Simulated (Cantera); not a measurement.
A perfectly stirred reactor is fed with C2H4 : O2 : N2 : H2O = 1 : 3.66 : 16.5 : 1.6 (molar parts), equivalence ratio 0.82, at 5.00 bar; it is adiabatic with a 575 K inlet, and is followed from long to short residence time, starting on the burning branch (τ in s: 0.43, 0.2, 0.089, 0.04, 0.018, 0.0082, 0.0037, 0.0017, 0.00077, 0.00035, 0.00016, 7.1e-05, 3.2e-05).

Computed with Cantera and GRI-Mech 3.0 (53 species, 325 reactions). GRI-Mech 3.0 was tuned for natural gas; its chemistry of ethylene as a main component is partial and can be far from experiment.

Problem. What does this change do: N2 16.5 to 12 parts?

Solution. 
```json
[
 {"quantity": "blow-out, bracketed by the residence times tried", "before": "burning at 32.0 µs, the shortest tried", "after": "burning at 32.0 µs, the shortest tried"},
 {"quantity": "x(C2H4) at τ = 0.430 s", "before": "1.95e-7", "after": "5.63e-8"},
 {"quantity": "x(O2) at τ = 0.430 s", "before": "0.0283", "after": "0.0341"},
 {"quantity": "x(H2O) at τ = 0.430 s", "before": "0.157", "after": "0.192"},
 {"quantity": "x(CH2CO) at τ = 0.430 s", "before": "4.89e-8", "after": "1.32e-8"},
 {"quantity": "x(H2O2) at τ = 0.430 s", "before": "1.52e-7", "after": "3.96e-7"},
 {"quantity": "x(C2H4) at τ = 3.70 ms", "before": "1.30e-5", "after": "5.63e-6"},
 {"quantity": "x(O2) at τ = 3.70 ms", "before": "0.0298", "after": "0.0372"},
 {"quantity": "x(H2O) at τ = 3.70 ms", "before": "0.156", "after": "0.191"},
 {"quantity": "x(CH2CO) at τ = 3.70 ms", "before": "4.37e-6", "after": "1.51e-6"},
 {"quantity": "x(H2O2) at τ = 3.70 ms", "before": "2.63e-7", "after": "4.30e-7"}
]
```

Problem. What does this change do: inlet temperature 575 to 725 K?

Solution. 
```
quantity                                                                          before                                   after
------------------------------------------------  --------------------------------------  --------------------------------------
blow-out, bracketed by the residence times tried  burning at 32.0 µs, the shortest tried  burning at 32.0 µs, the shortest tried
x(C2H4) at τ = 0.430 s                                                           1.95e-7                                 1.09e-7
x(O2) at τ = 0.430 s                                                              0.0283                                  0.0276
x(H2O) at τ = 0.430 s                                                              0.157                                   0.156
x(CH2CO) at τ = 0.430 s                                                          4.89e-8                                 2.51e-8
x(H2O2) at τ = 0.430 s                                                           1.52e-7                                 2.01e-7
x(C2H4) at τ = 3.70 ms                                                           1.30e-5                                 8.97e-6
x(O2) at τ = 3.70 ms                                                              0.0298                                  0.0299
x(H2O) at τ = 3.70 ms                                                              0.156                                   0.155
x(CH2CO) at τ = 3.70 ms                                                          4.37e-6                                 2.64e-6
x(H2O2) at τ = 3.70 ms                                                           2.63e-7                                 2.62e-7
```
